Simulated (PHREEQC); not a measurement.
# Brine with brine: an equilibrium model

Solution A (2.2 mol/kgw LiCl and 0.033 mol/kgw K2SO4) is mixed with solution B (0.0018 mol/kgw NaCl, 0.24 mol/kgw SrCl2 and 1.8e-05 mol/kgw H4SiO4) at 25 °C; shares are by mass of water, 1 kg in all. No CO2 enters from the air. Solids allowed: Arcanite, Celestite, Glaserite, Halite, Mirabilite, Misenite, SiO2(a), Sylvite, Thenardite. Others were left out.

Equilibrium calculation in PHREEQC: Pitzer model, pitzer.dat.

```tsv
share of solution B	pH	Celestite (mol)	Sr in solution (mol/kgw)	Sr+2 (mol/kgw)	SO4-2 (mol/kgw)
0	6.68	0	0	0	0.0330
0.05	6.65	0.0112	0.000791	0.000791	0.0201
0.1	6.62	0.0220	0.00200	0.00200	0.00770
0.15	6.61	0.0265	0.00954	0.00954	0.00159
0.2	6.62	0.0257	0.0223	0.0223	0.000685
0.25	6.63	0.0243	0.0357	0.0357	0.000430
0.3	6.64	0.0228	0.0492	0.0492	0.000313
0.35	6.65	0.0212	0.0628	0.0628	0.000246
0.4	6.66	0.0196	0.0764	0.0764	0.000203
0.45	6.67	0.0180	0.0900	0.0900	0.000173
0.5	6.68	0.0163	0.104	0.104	0.000150
0.55	6.69	0.0147	0.117	0.117	0.000133
0.6	6.71	0.0131	0.131	0.131	0.000119
0.65	6.72	0.0114	0.145	0.145	0.000108
0.7	6.73	0.00980	0.158	0.158	9.88e-5
0.75	6.74	0.00816	0.172	0.172	9.11e-5
0.8	6.75	0.00652	0.185	0.185	8.47e-5
0.85	6.77	0.00487	0.199	0.199	7.93e-5
0.9	6.78	0.00323	0.213	0.213	7.49e-5
0.95	6.79	0.00158	0.226	0.226	7.14e-5
1	6.80	0	0.240	0.240	0
```

Celestite from share of solution B = 0.05 (pH 6.65), last present at share of solution B = 0.95.

Complexes and solids missing from the database can't appear. In brines, pH and single-ion activities rest on the MacInnes convention.
